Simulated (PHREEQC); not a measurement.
0.87 g of hydrous ferric oxide (600 m²/g; 0.2 weak and 0.005 strong sites per Fe, Dzombak-Morel constants, diffuse double layer) in 1 kg of water with 0.01 mol/kgw of an inert sodium salt and 4.2e-06 mol/kgw NaAsO2 and 0.00055 mol/kgw NaF, at 25 °C; the pH is set by adding NaOH or the inert anion's acid. No oxygen is let in. CO2 from the air is kept out. Nothing may precipitate in this run.

The series has 13 steps of pH, from 4 to 12.

Model: ion-association model, wateq4f.dat, run in PHREEQC.

Near which pH is half of the As sorbed, and on which side is more sorbed?

Near pH 11.5, with more sorbed at lower pH.

Near which pH is half of the F sorbed, and on which side is more sorbed?

Near pH 6.4, with more sorbed at lower pH.
